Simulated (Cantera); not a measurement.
# Adiabatic ignition

An adiabatic, constant-pressure homogeneous reactor starts with CH₄ : CO : O₂ : N₂ : CO₂ = 1 : 0.49 : 4.32 : 16.2 : 0.5 (molar parts), equivalence ratio 0.52, at 1775 K and 0.987 atm.

Computed with Cantera and GRI-Mech 3.0 (53 species, 325 reactions).

| t (s) | T (K) | x CH₄ | x CO | x O₂ | x OH | x CH₂O | x H₂O₂ | x CH₃ |
|---|---|---|---|---|---|---|---|---|
| 2.00e-6 | 1775 | 0.0444 | 0.0218 | 0.192 | 7.21e-7 | 1.10e-7 | 6.38e-9 | 7.26e-6 |
| 7.96e-6 | 1775 | 0.0444 | 0.0218 | 0.192 | 1.27e-6 | 2.53e-6 | 3.28e-8 | 3.82e-5 |
| 3.17e-5 | 1775 | 0.0441 | 0.0218 | 0.192 | 4.48e-6 | 5.93e-5 | 1.27e-7 | 0.000222 |
| 0.000126 | 2123 | 0.00483 | 0.0498 | 0.138 | 0.00440 | 0.00105 | 2.39e-6 | 0.00210 |
| 0.000502 | 2556 | <1e-12 | 0.0170 | 0.0935 | 0.0149 | 1.59e-11 | 1.61e-7 | <1e-12 |
| 0.00200 | 2592 | <1e-12 | 0.0144 | 0.0916 | 0.0137 | 1.37e-11 | 2.01e-7 | <1e-12 |
| 0.00796 | 2582 | <1e-12 | 0.0141 | 0.0879 | 0.0133 | 1.32e-11 | 1.95e-7 | <1e-12 |
| 0.0317 | 2577 | <1e-12 | 0.0139 | 0.0860 | 0.0130 | 1.29e-11 | 1.91e-7 | <1e-12 |
| 0.126 | 2577 | <1e-12 | 0.0139 | 0.0859 | 0.0130 | 1.29e-11 | 1.91e-7 | <1e-12 |
| 0.502 | 2577 | <1e-12 | 0.0139 | 0.0859 | 0.0130 | 1.29e-11 | 1.91e-7 | <1e-12 |
| 2.00 | 2577 | <1e-12 | 0.0139 | 0.0859 | 0.0130 | 1.29e-11 | 1.91e-7 | <1e-12 |
x: mole fraction; the columns are a selection and need not sum to one.

```yaml
time_of_steepest_temperature_rise: 0.126 ms
temperature at 2.00 s: 2577 K
equilibrium_temperature: 2577 K
x(CH₄) at 2.00 s: <1e-12 (gas-phase equilibrium <1e-12)
x(CO) at 2.00 s: 0.0139 (gas-phase equilibrium 0.0139)
x(O₂) at 2.00 s: 0.0859 (gas-phase equilibrium 0.0859)
```
